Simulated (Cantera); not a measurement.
Input (Python, Cantera):

```python
import numpy as np
import cantera as ct

gas = ct.Solution("gri30.yaml")
gas.TPX = 1598, 100000, {'C2H4': 0.0039, 'O2': 0.0026, 'N2': 1}
reactor = ct.IdealGasConstPressureReactor(gas, energy="off", clone=False)
net = ct.ReactorNet([reactor])
net.rtol, net.atol = 1e-08, 1e-18
show = ['C2H4', 'O2', 'CO', 'C2H2', 'H2O2', 'HCO', 'CH2O']
times = np.geomspace(2e-05, 100, 14)

steps = ct.SolutionArray(gas, extra=["t"])
rows = []
print(f"{'t/s':>10s}{'T/K':>9s}{'P/Pa':>11s}" + "".join(f"{s:>11s}" for s in show))
for t in times:
    while net.time < t:
        t_next = net.step()
        steps.append(gas.state, t=t_next)
    rows.append([np.interp(t, steps.t, y) for y in (steps.T, steps.P, *steps(*show).X.T)])
    print(f"{t:10.3e}{rows[-1][0]:9.1f}{rows[-1][1]:11.4g}" + "".join(f"{x:11.3e}" for x in rows[-1][2:]))
rate = np.gradient(steps.T, steps.t)
print("integrator steps:", len(steps.t))
if steps.T.max() > steps.T[0] + 200:
    print(f"time of steepest temperature rise: {steps.t[rate.argmax()]:.4e} s")
gas.TPX = 1598, 100000, {'C2H4': 0.0039, 'O2': 0.0026, 'N2': 1}
gas.equilibrate("TP")
print(f"equilibrium (TP): T = {gas.T:.1f} K  " + "  ".join(f"{s} {gas[s].X[0]:.3e}" for s in show))
```

It prints:

```
       t/s      T/K       P/Pa       C2H4         O2         CO       C2H2       H2O2        HCO       CH2O
 2.000e-05   1598.0      1e+05  3.871e-03  2.583e-03  2.827e-09  3.667e-06  2.177e-16  7.140e-11  6.612e-10
 6.551e-05   1598.0      1e+05  3.862e-03  2.583e-03  4.803e-08  1.224e-05  1.618e-14  4.345e-10  8.665e-09
 2.146e-04   1598.0      1e+05  3.809e-03  2.578e-03  3.392e-06  5.885e-05  1.656e-11  1.725e-08  5.561e-07
 7.030e-04   1598.0      1e+05  3.174e-04  7.868e-04  2.221e-03  2.248e-03  3.209e-10  1.891e-07  4.889e-06
 2.303e-03   1598.0      1e+05  1.241e-05  1.084e-04  3.045e-03  2.142e-03  2.370e-11  2.522e-09  4.851e-07
 7.543e-03   1598.0      1e+05  4.110e-06  3.378e-05  3.114e-03  2.106e-03  5.223e-12  1.762e-10  9.761e-08
 2.471e-02   1598.0      1e+05  1.772e-06  9.862e-06  3.131e-03  2.091e-03  1.041e-12  3.769e-11  2.934e-08
 8.094e-02   1598.0      1e+05  1.238e-06  1.435e-06  3.130e-03  2.081e-03  1.153e-13  1.713e-11  1.261e-08
 2.651e-01   1598.0      1e+05  1.185e-06  1.133e-08  3.118e-03  2.068e-03  2.372e-15  1.480e-11  1.016e-08
 8.685e-01   1598.0      1e+05  1.189e-06  9.368e-13  3.130e-03  2.036e-03  1.252e-15  1.479e-11  9.477e-09
 2.845e+00   1598.0      1e+05  1.164e-06  6.687e-13  3.308e-03  1.951e-03  8.875e-16  1.536e-11  7.361e-09
 9.319e+00   1598.0      1e+05  1.092e-06  3.243e-13  3.787e-03  1.760e-03  4.076e-16  1.730e-11  3.696e-09
 3.053e+01   1598.0      1e+05  9.849e-07  6.094e-14  4.512e-03  1.477e-03  7.012e-17  2.099e-11  8.432e-10
 1.000e+02   1598.0      1e+05  9.073e-07  1.227e-15  5.041e-03  1.280e-03  1.333e-18  2.404e-11  5.256e-11
integrator steps: 1861
equilibrium (TP): T = 1598.0 K  C2H4 1.617e-08  O2 6.595e-24  CO 5.133e-03  C2H2 2.243e-05  H2O2 2.299e-27  HCO 2.458e-11  CH2O 1.414e-11
```

Detailed kinetics in Cantera: GRI-Mech 3.0 (53 species, 325 reactions). GRI-Mech 3.0 was tuned for natural gas; its chemistry of ethylene as a main component is partial and can be far from experiment. GRI-Mech 3.0 stops at C3 and has no aromatics, soot or wall deposition, so with more carbon than oxygen in the feed, carbon stays in small species such as C2H2 where larger ones or solid carbon would form.
